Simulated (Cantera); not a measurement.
A freely propagating, adiabatic, planar premixed flame of 5.69 % C2H4, 19.8 % O2, 74.5 % N2, unburnt at 650 K and 46000 Pa; multicomponent+Soret transport, grid criteria slope 0.08 and curve 0.16, no radiation.

Computed with Cantera and GRI-Mech 3.0 (53 species, 325 reactions). GRI-Mech 3.0 was tuned for natural gas; its chemistry of ethylene as a main component is partial and can be far from experiment. Burning velocities carry a grid error of a few per cent, more on coarse grids.

### Question
Predict: laminar burning velocity; thermal thickness; peak x(CH3); peak x(CO); peak x(HCN).

### Answer
```
Item                         Value
------------------------  --------
laminar burning velocity  298 cm/s
thermal thickness         0.519 mm
peak x(CH3)               0.000967
peak x(CO)                  0.0761
peak x(HCN)                1.69e-6
```
